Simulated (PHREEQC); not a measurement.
PHREEQC input (ion-association model, phreeqc.dat):

```
SOLUTION 1
  temp 20
  units mol/kgw
  pH 7 charge
  F 0.46045
  N(-3) 0.23
  Si 7.5e-05
END
```

Output (species under 1e-12 mol/kgw left out):

```
Initial solution 1.

-----------------------------Solution composition------------------------------

	Elements           Molality       Moles

	F                 4.605e-01   4.605e-01
	N(-3)             2.300e-01   2.300e-01
	Si                7.500e-05   7.500e-05

----------------------------Description of solution----------------------------

                                       pH  =   2.964      Charge balance
                                       pe  =   4.000
    Specific Conductance (µS/cm,  20°C)  = 17877
                        Density (g/cm³)  =   1.00367
                               Volume (L)  =   1.00943
                        Activity of water  =   0.990
                 Ionic strength (mol/kgw)  =   2.314e-01
                       Mass of water (kg)  =   1.000e+00
                 Total alkalinity (eq/kg)  =  -2.305e-01
                       Temperature (°C)  =  20.00
                  Electrical balance (eq)  =  -9.259e-13
 Percent error, 100*(Cat-|An|)/(Cat+|An|)  =  -0.00
                               Iterations  =  12
                                  Total H  = 1.121626e+02
                                  Total O  = 5.550622e+01

----------------------------Distribution of species----------------------------

                                               Log       Log       Log    mole V
   Species          Molality    Activity  Molality  Activity     Gamma  cm³/mol

   H+              1.368e-03   1.085e-03    -2.864    -2.964    -0.101      0.00
   OH-             8.957e-12   6.243e-12   -11.048   -11.205    -0.157     -3.67
   H2O             5.551e+01   9.896e-01     1.744    -0.005     0.000     18.05
F             4.605e-01
   F-              1.503e-01   1.047e-01    -0.823    -0.980    -0.157     -0.98
   HF              1.479e-01   1.560e-01    -0.830    -0.807     0.023     12.26
   HF2-            8.092e-02   6.011e-02    -1.092    -1.221    -0.129     22.21
   SiF6-2          7.500e-05   2.142e-05    -4.125    -4.669    -0.544     43.85
N(-3)         2.300e-01
   NH4+            2.300e-01   1.539e-01    -0.638    -0.813    -0.175     18.10
   NH3             5.348e-08   5.641e-08    -7.272    -7.249     0.023     24.19
Si            7.500e-05
   SiF6-2          7.500e-05   2.142e-05    -4.125    -4.669    -0.544     43.85

------------------------------Saturation indices-------------------------------

  Phase               SI** log IAP   log K(293 K,   1 atm)

  Chalcedony      -13.71    -17.32   -3.61  SiO2
  H2(g)           -13.97    -17.06   -3.09  H2
  H2O(g)           -1.64     -0.00    1.63  H2O
  NH3(g)           -9.15     -7.25    1.90  NH3
  O2(g)           -57.06    -59.92   -2.85  O2
  Quartz          -13.27    -17.32   -4.06  SiO2
  SiO2(a)         -14.57    -17.32   -2.75  SiO2

**For a gas, SI = log10(fugacity). Fugacity = pressure * phi / 1 atm.
  For ideal gases, phi = 1.
```

Precipitation was switched off in this run. SiF6-2 is the database's only silicon fluoride. Rows of some solids may be left out of the saturation table. The pe isn't typed and stays at its default of 4, so the indices of metals, sulfur and redox gases mean little. The printed conductance leaves out ions that have no diffusion coefficient in the database.
